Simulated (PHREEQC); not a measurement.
Consider water at 25 °C with 2.9 mol/kgw KCl, 0.03 mol/kgw MgSO4 and 0.075 mol/kgw NaCl. Closed to the air; pH follows from the charge balance.

Computed with PHREEQC (Pitzer model, pitzer.dat).

Q: Give the saturation index SI = log(IAP/K) of Sylvite (KCl), Brucite (Mg(OH)2), Mirabilite (Na2SO4:10H2O), Carnallite (KMgCl3:6H2O), before anything precipitates. Which could form?

A: Sylvite -0.45; Brucite -5.72; Mirabilite -4.88; Carnallite -5.84. All of them are undersaturated.
